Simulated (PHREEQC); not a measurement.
PHREEQC input (ion-association model, wateq4f.dat):

```
SOLUTION 1
  temp 25
  units mol/kgw
  pH 7 charge
  F 0.042
  Si 0.0066
  N(-3) 0.0132
  As(5) 0.00015
END
```

Output (species under 1e-10 mol/kgw left out):

```
Initial solution 1.

-----------------------------Solution composition------------------------------

	Elements           Molality       Moles

	As(5)             1.500e-04   1.500e-04
	F                 4.200e-02   4.200e-02
	N(-3)             1.320e-02   1.320e-02
	Si                6.600e-03   6.600e-03

----------------------------Description of solution----------------------------

                                       pH  =   2.961      Charge balance
                                       pe  =   4.000
                        Activity of water  =   1.000
                 Ionic strength (mol/kgw)  =   2.078e-02
                       Mass of water (kg)  =   1.000e+00
                 Total alkalinity (eq/kg)  =  -2.895e-02
                       Temperature (°C)  =  25.00
                  Electrical balance (eq)  =  -3.513e-13
 Percent error, 100*(Cat-|An|)/(Cat+|An|)  =  -0.00
                               Iterations  =   8
                                  Total H  = 1.110701e+02
                                  Total O  = 5.550781e+01

----------------------------Distribution of species----------------------------

                                               Log       Log       Log    mole V
   Species          Molality    Activity  Molality  Activity     Gamma  cm³/mol

   H+              1.233e-03   1.095e-03    -2.909    -2.961    -0.052      0.00
   H2O             5.551e+01   9.996e-01     1.744    -0.000     0.000     18.07
As(5)         1.500e-04
   H2AsO4-         1.262e-04   1.096e-04    -3.899    -3.960    -0.061     (0)
   H3AsO4          2.383e-05   2.394e-05    -4.623    -4.621     0.002     (0)
   HAsO4-2         1.216e-08   6.926e-09    -7.915    -8.160    -0.244     (0)
F             4.200e-02
   SiF6-2          6.352e-03   3.673e-03    -2.197    -2.435    -0.238     (0)
   HF              2.247e-03   2.258e-03    -2.648    -2.646     0.002     (0)
   F-              1.590e-03   1.375e-03    -2.799    -2.862    -0.063     (0)
   HF2-            1.377e-05   1.191e-05    -4.861    -4.924    -0.063     (0)
   H2F2            1.322e-05   1.328e-05    -4.879    -4.877     0.002     (0)
N(-3)         1.320e-02
   NH4+            1.320e-02   1.147e-02    -1.879    -1.941    -0.061     (0)
   NH3             5.969e-09   5.969e-09    -8.224    -8.224     0.000     (0)
Si            6.600e-03
   SiF6-2          6.352e-03   3.673e-03    -2.197    -2.435    -0.238     (0)
   H4SiO4          2.484e-04   2.496e-04    -3.605    -3.603     0.002     (0)

------------------------------Saturation indices-------------------------------

  Phase               SI** log IAP   log K(298 K,   1 atm)

  As2O5(cr)       -17.47     -9.24    8.23  As2O5
  Chalcedony       -0.05     -3.60   -3.55  SiO2
  Cristobalite     -0.02     -3.60   -3.59  SiO2
  H2(g)           -13.92    -17.07   -3.15  H2
  H2O(g)           -1.51     -0.00    1.51  H2O
  NH3(g)           -9.99     -8.22    1.77  NH3
  O2(g)           -55.35    -58.24   -2.89  O2
  Quartz            0.38     -3.60   -3.98  SiO2
  Silicagel        -0.58     -3.60   -3.02  SiO2
  SiO2(a)          -0.89     -3.60   -2.71  SiO2

**For a gas, SI = log10(fugacity). Fugacity = pressure * phi / 1 atm.
  For ideal gases, phi = 1.
```

Precipitation was switched off in this run. The solution is supersaturated, for example in Quartz (slow to form), so a real one may precipitate; this is no full list. Species that the database lacks are ignored. SiF6-2 is the database's only silicon fluoride. Rows of some solids may be left out of the saturation table. The pe isn't typed and stays at its default of 4, so the indices of metals, sulfur and redox gases mean little.
